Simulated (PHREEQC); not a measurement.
## Brackish or sea water

A made-up water analysis in mmol/kgw, 25 °C, pH 6.41: Na 396; K 7.83; Ca 40.2; Mg 28.2; Cl 364; S(6) 81.1; Alkalinity (meq/kgw) 0.00133; Ba 0.02.

Valence states are taken as typed.

Model: Pitzer model, pitzer.dat, run in PHREEQC.

```json
{
  "ionic_strength": "0.683 mol/kgw",
  "activity_of_water": "0.986",
  "specific_conductance": "42200 µS/cm",
  "density": "1.022 g/cm³",
  "osmotic_coefficient": "0.858",
  "charge_balance_error": "1.4 %"
}
```

```tsv
species	molality	activity	log γ
Na+	0.396	0.272	-0.164
Cl-	0.364	0.229	-0.202
SO4-2	0.0811	0.00759	-1.029
Ca+2	0.0402	0.00723	-0.745
Mg+2	0.0282	0.00588	-0.681
K+	0.00783	0.00502	-0.193
Ba+2	2.00e-5	2.99e-6	-0.826
HCO3-	2.22e-6	1.42e-6	-0.192
CO2	1.11e-6	1.23e-6	0.044
H+	5.37e-7	3.89e-7	-0.140
HSO4-	4.35e-7	2.81e-7	-0.190
OH-	4.96e-8	2.57e-8	-0.286
```

This is a speciation only: nothing precipitates in the calculation. The solution is supersaturated, for example in Barite, Gypsum, so a real one may precipitate; this is no full list. Species that the database lacks are ignored.
